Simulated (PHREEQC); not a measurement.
PHREEQC input (ion-association model, wateq4f.dat):

```
SOLUTION 1
  temp 25
  units mol/kgw
  pH 7 charge
  Si 0.036
  F 0.216
  N(-3) 0.072
  B 0.012
  Cl 0.0028
END
```

Output:

```
Initial solution 1.

-----------------------------Solution composition------------------------------

	Elements           Molality       Moles

	B                 1.200e-02   1.200e-02
	Cl                2.800e-03   2.800e-03
	F                 2.160e-01   2.160e-01
	N(-3)             7.200e-02   7.200e-02
	Si                3.600e-02   3.600e-02

----------------------------Description of solution----------------------------

                                       pH  =   2.818      Charge balance
                                       pe  =   4.000
                        Activity of water  =   0.998
                 Ionic strength (mol/kgw)  =   1.064e-01
                       Mass of water (kg)  =   1.000e+00
                 Total alkalinity (eq/kg)  =  -1.468e-01
                       Temperature (°C)  =  25.00
                  Electrical balance (eq)  =   6.448e-12
 Percent error, 100*(Cat-|An|)/(Cat+|An|)  =   0.00
                               Iterations  =  14
                                  Total H  = 1.113412e+02
                                  Total O  = 5.554321e+01

----------------------------Distribution of species----------------------------

                                               Log       Log       Log    mole V
   Species          Molality    Activity  Molality  Activity     Gamma  cm³/mol

   H+              1.848e-03   1.520e-03    -2.733    -2.818    -0.085      0.00
   OH-             8.681e-12   6.571e-12   -11.061   -11.182    -0.121     (0)
   H2O             5.551e+01   9.978e-01     1.744    -0.001     0.000     18.07
B             1.200e-02
   H3BO3           7.137e-03   7.314e-03    -2.146    -2.136     0.011     (0)
   BF4-            3.692e-03   2.729e-03    -2.433    -2.564    -0.131     (0)
   BF3OH-          6.895e-04   5.097e-04    -3.161    -3.293    -0.131     (0)
   BF2(OH)2-       4.785e-04   3.537e-04    -3.320    -3.451    -0.131     (0)
   BF(OH)3-        3.398e-06   2.512e-06    -5.469    -5.600    -0.131     (0)
   H2BO3-          3.745e-09   2.768e-09    -8.427    -8.558    -0.131     (0)
Cl            2.800e-03
   Cl-             2.800e-03   2.127e-03    -2.553    -2.672    -0.119     (0)
F             2.160e-01
   SiF6-2          3.252e-02   1.199e-02    -1.488    -1.921    -0.433     (0)
   BF4-            3.692e-03   2.729e-03    -2.433    -2.564    -0.131     (0)
   HF              1.919e-03   1.967e-03    -2.717    -2.706     0.011     (0)
   F-              1.140e-03   8.626e-04    -2.943    -3.064    -0.121     (0)
   BF3OH-          6.895e-04   5.097e-04    -3.161    -3.293    -0.131     (0)
   BF2(OH)2-       4.785e-04   3.537e-04    -3.320    -3.451    -0.131     (0)
   H2F2            9.837e-06   1.008e-05    -5.007    -4.997     0.011     (0)
   HF2-            8.601e-06   6.510e-06    -5.065    -5.186    -0.121     (0)
   BF(OH)3-        3.398e-06   2.512e-06    -5.469    -5.600    -0.131     (0)
H(0)          3.193e-17
   H2              1.597e-17   1.636e-17   -16.797   -16.786     0.011     (0)
N(-3)         7.200e-02
   NH4+            7.200e-02   5.600e-02    -1.143    -1.252    -0.109     (0)
   NH3             2.099e-08   2.099e-08    -7.678    -7.678     0.000     (0)
O(0)          0.000e+00
   O2              0.000e+00   0.000e+00   -58.820   -58.810     0.011     (0)
Si            3.600e-02
   SiF6-2          3.252e-02   1.199e-02    -1.488    -1.921    -0.433     (0)
   H4SiO4          3.482e-03   3.568e-03    -2.458    -2.448     0.011     (0)
   H3SiO4-         4.525e-10   3.461e-10    -9.344    -9.461    -0.116     (0)
   H2SiO4-2        4.087e-20   1.549e-20   -19.389   -19.810    -0.422     (0)

------------------------------Saturation indices-------------------------------

  Phase               SI** log IAP   log K(298 K,   1 atm)

  Chalcedony        1.11     -2.45   -3.55  SiO2
  Cristobalite      1.14     -2.45   -3.59  SiO2
  H2(g)           -13.64    -16.79   -3.15  H2
  H2O(g)           -1.51     -0.00    1.51  H2O
  NH3(g)           -9.45     -7.68    1.77  NH3
  O2(g)           -55.92    -58.81   -2.89  O2
  Quartz            1.53     -2.45   -3.98  SiO2
  Silicagel         0.57     -2.45   -3.02  SiO2
  SiO2(a)           0.27     -2.45   -2.71  SiO2

**For a gas, SI = log10(fugacity). Fugacity = pressure * phi / 1 atm.
  For ideal gases, phi = 1.
```

This is a speciation only: nothing precipitates in the calculation. Examples of supersaturated solids here: SiO2(a), Quartz (slow to form). Others may be too. SiF6-2 is the database's only silicon fluoride. Real BF4- forms and hydrolyses slowly; the run takes it at equilibrium. Rows of some solids may be left out of the saturation table. The pe isn't typed and stays at its default of 4, so the indices of metals, sulfur and redox gases mean little.
